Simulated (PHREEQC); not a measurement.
PHREEQC input (ion-association model, phreeqc.dat):

```
SOLUTION_MASTER_SPECIES
  Tma  Tma+  0  Tma  74.145  # tetramethylammonium, taken as a free cation
SOLUTION_SPECIES
  Tma+ = Tma+
    -log_k 0
    -gamma 4.0 0
SOLUTION 1
  temp 20
  units mol/kgw
  pH 7 charge
  Tma 0.0057
  P 0.21
  K 0.63
END
```

Output:

```
Initial solution 1.

-----------------------------Solution composition------------------------------

	Elements           Molality       Moles

	K                 6.300e-01   6.300e-01
	P                 2.100e-01   2.100e-01
	Tma               5.700e-03   5.700e-03

----------------------------Description of solution----------------------------

                                       pH  =  12.271      Charge balance
                                       pe  =   4.000
    Specific Conductance (µS/cm,  20°C)  = 35669
                        Density (g/cm³)  =   1.03997
                               Volume (L)  =   1.00522
                        Activity of water  =   0.985
                 Ionic strength (mol/kgw)  =   1.228e+00
                       Mass of water (kg)  =   1.000e+00
                 Total alkalinity (eq/kg)  =   4.257e-01
                       Temperature (°C)  =  20.00
                  Electrical balance (eq)  =   4.842e-13
 Percent error, 100*(Cat-|An|)/(Cat+|An|)  =   0.00
                               Iterations  =  11
                                  Total H  = 1.110511e+02
                                  Total O  = 5.636841e+01

----------------------------Distribution of species----------------------------

                                               Log       Log       Log    mole V
   Species          Molality    Activity  Molality  Activity     Gamma  cm³/mol

   OH-             2.219e-02   1.257e-02    -1.654    -1.901    -0.247     -2.02
   H+              7.258e-13   5.364e-13   -12.139   -12.271    -0.131      0.00
   H2O             5.551e+01   9.853e-01     1.744    -0.006     0.000     18.05
H(0)          3.230e-36
   H2              1.615e-36   2.143e-36   -35.792   -35.669     0.123     28.61
K             6.300e-01
   K+              6.275e-01   3.709e-01    -0.202    -0.431    -0.228      9.81
   KHPO4-          2.502e-03   1.618e-03    -2.602    -2.791    -0.189     40.75
O(0)          3.036e-23
   O2              1.518e-23   2.014e-23   -22.819   -22.696     0.123     29.98
P             2.100e-01
   PO4-3           1.935e-01   1.699e-03    -0.713    -2.770    -2.057    -15.21
   HPO4-2          1.399e-02   2.237e-03    -1.854    -2.650    -0.796     10.73
   KHPO4-          2.502e-03   1.618e-03    -2.602    -2.791    -0.189     40.75
   H2PO4-          3.075e-08   1.989e-08    -7.512    -7.701    -0.189     35.58
   H3PO4           1.114e-18   1.478e-18   -17.953   -17.830     0.123     47.12
Tma           5.700e-03
   Tma+            5.700e-03   3.368e-03    -2.244    -2.473    -0.229     (0)

------------------------------Saturation indices-------------------------------

  Phase               SI** log IAP   log K(293 K,   1 atm)

  H2(g)           -32.58    -35.67   -3.09  H2
  H2O(g)           -1.64     -0.01    1.63  H2O
  O2(g)           -19.84    -22.70   -2.85  O2

**For a gas, SI = log10(fugacity). Fugacity = pressure * phi / 1 atm.
  For ideal gases, phi = 1.
```

This is a speciation only: nothing precipitates in the calculation. The ionic strength is past about 0.7 mol/kgw, beyond the range of this activity model, so the values are rough. Species that the database lacks are ignored. (CH3)4N+ isn't in the database: it is added as a free cation with an ion size of 4 Å. Rows of some solids may be left out of the saturation table. The pe isn't typed and stays at its default of 4, so the indices of metals, sulfur and redox gases mean little.
